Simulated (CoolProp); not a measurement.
The fluid at 298.15 K and 2.07 MPa (liquid) is heated at constant pressure to 340.9 K. The same conditions are run with several fluids, on thermodynamics alone (safety and materials aside).

Values from CoolProp's reference Helmholtz-energy equation of state of each fluid (ammonia: Gao 2020; tetrahydrofuran: Fiedler 2023; isobutene: Lemmon 2005; n-undecane: Aleksandrov 2011; R1234ze(E): Thol 2016).

Q: Rank ammonia, tetrahydrofuran, isobutene, n-undecane, R1234ze(E) by heat (kJ/kg), highest first.

A: ammonia (1230), isobutene (106), n-undecane (97.7), tetrahydrofuran (77.0), R1234ze(E) (62.5)

| fluid | final phase | final density (kg/m³) |
|---|---|---|
| ammonia | gas | 14.5 |
| tetrahydrofuran | liquid | 836 |
| isobutene | liquid | 533 |
| n-undecane | liquid | 706 |
| R1234ze(E) | liquid | 1000 |
